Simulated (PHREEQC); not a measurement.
0.13 mol of Pyrite (FeS2) reacts with 1 kg of water at 25 °C by the database's rate law, with log area 1.2 (m² per mol), exponents 0.67, 0.5 (O2) and -0.11 (H+). Oxygen alone is held at its pressure in air (log pO2 = -0.68). CO2 from the air is kept out. Only these solids could form: Fe(OH)3(a).

Computed with PHREEQC (ion-association model, phreeqc.dat).

**Question.** Predict pH, dissolved Fe (mol/kgw), dissolved S (mol/kgw) at time (s) = 7500000, 1.31e7.

**Answer.** 
```tsv
time (s)	pH	dissolved Fe (mol/kgw)	dissolved S (mol/kgw)
7500000	2.55	0.00329	0.00659
1.31e7	2.39	0.00550	0.0110
```

Species that the database lacks are ignored.
